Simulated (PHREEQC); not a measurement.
Part of a PHREEQC output (ion-association model, wateq4f.dat) (species under 1e-09 mol/kgw left out):

```
Initial solution 1.

-----------------------------Solution composition------------------------------

	Elements           Molality       Moles

	Cl                2.800e-04   2.800e-04
	F                 3.680e-02   3.680e-02
	N(-3)             1.520e-02   1.520e-02
	P                 1.600e-04   1.600e-04
	Si                3.200e-03   3.200e-03

----------------------------Description of solution----------------------------

                                       pH  =   3.560      Charge balance
                                       pe  =   4.000
                        Activity of water  =   0.999
                 Ionic strength (mol/kgw)  =   1.862e-02
                       Mass of water (kg)  =   1.000e+00
                 Total alkalinity (eq/kg)  =  -2.204e-02
                       Temperature (°C)  =  80.00
                  Electrical balance (eq)  =  -1.175e-11
 Percent error, 100*(Cat-|An|)/(Cat+|An|)  =  -0.00
                               Iterations  =  10
                                  Total H  = 1.110835e+02
                                  Total O  = 5.550723e+01

----------------------------Distribution of species----------------------------

                                               Log       Log       Log    mole V
   Species          Molality    Activity  Molality  Activity     Gamma  cm³/mol

   H+              3.128e-04   2.756e-04    -3.505    -3.560    -0.055      0.00
   OH-             1.034e-09   8.860e-10    -8.985    -9.053    -0.067     (0)
   H2O             5.551e+01   9.994e-01     1.744    -0.000     0.000     18.54
Cl            2.800e-04
   Cl-             2.800e-04   2.401e-04    -3.553    -3.620    -0.067     (0)
F             3.680e-02
   HF              8.913e-03   8.952e-03    -2.050    -2.048     0.002     (0)
   F-              8.538e-03   7.316e-03    -2.069    -2.136    -0.067     (0)
   SiF6-2          3.108e-03   1.734e-03    -2.508    -2.761    -0.253     (0)
   HF2-            3.276e-04   2.807e-04    -3.485    -3.552    -0.067     (0)
   H2F2            2.372e-05   2.382e-05    -4.625    -4.623     0.002     (0)
N(-3)         1.520e-02
   NH4+            1.520e-02   1.307e-02    -1.818    -1.884    -0.065     (0)
   NH3             7.013e-07   7.013e-07    -6.154    -6.154     0.000     (0)
P             1.600e-04
   H2PO4-          1.508e-04   1.306e-04    -3.822    -3.884    -0.062     (0)
   H3PO4           9.176e-06   9.216e-06    -5.037    -5.035     0.002     (0)
   HPO4-2          6.839e-08   3.816e-08    -7.165    -7.418    -0.253     (0)
Si            3.200e-03
   SiF6-2          3.108e-03   1.734e-03    -2.508    -2.761    -0.253     (0)
   H4SiO4          9.241e-05   9.281e-05    -4.034    -4.032     0.002     (0)

------------------------------Saturation indices-------------------------------

  Phase               SI** log IAP   log K(353 K,   1 atm)

  Chalcedony       -1.02     -4.03   -3.01  SiO2
  Cristobalite     -1.07     -4.03   -2.96  SiO2
  H2(g)           -15.12    -18.47   -3.35  H2
  H2O(g)           -0.31     -0.00    0.31  H2O
  NH3(g)           -6.99     -6.15    0.84  NH3
  O2(g)           -37.35    -40.45   -3.11  O2
  Quartz           -0.74     -4.03   -3.30  SiO2
  Silicagel        -1.52     -4.03   -2.51  SiO2
  SiO2(a)          -1.70     -4.03   -2.33  SiO2

**For a gas, SI = log10(fugacity). Fugacity = pressure * phi / 1 atm.
  For ideal gases, phi = 1.
```

**Question.** What share of the Si does its main species hold, and what mean charge does dissolved Si carry?

**Answer.** SiF6-2 holds 97 % of the Si; over all its species the charge per Si is -1.94.

This is a speciation only: nothing precipitates in the calculation. Species that the database lacks are ignored. H3PO4, which wateq4f.dat lacks, is added to it with the constant of phreeqc.dat. At this temperature some constants are extrapolated from 25 °C, and those without enthalpy data are left unchanged. SiF6-2 is the database's only silicon fluoride. Rows of some solids may be left out of the saturation table. The pe isn't typed and stays at its default of 4, so the indices of metals, sulfur and redox gases mean little. Solids whose constants lack an enthalpy keep their 25 °C log K in the table.
